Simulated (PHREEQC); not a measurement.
A solution holds 0.0011 mol/kgw Na2SiO3, 0.0015 mol/kgw NaBr, 0.00014 mol/kgw NaAsO2 and 4.2e-05 mol/kgw KCl, at 25 °C. Closed to the air; pH follows from the charge balance.

All values are PHREEQC results (ion-association model, wateq4f.dat), not measurements.

This is a speciation only: nothing precipitates in the calculation.

**Question.** Estimate the pH, ionic strength.

**Answer.** pH 11.03; ionic strength 0.00389 mol/kgw.

**Question.** In which forms is As present?

**Answer.** H2AsO3- 99 %, H3AsO3 1.2 % of the As.
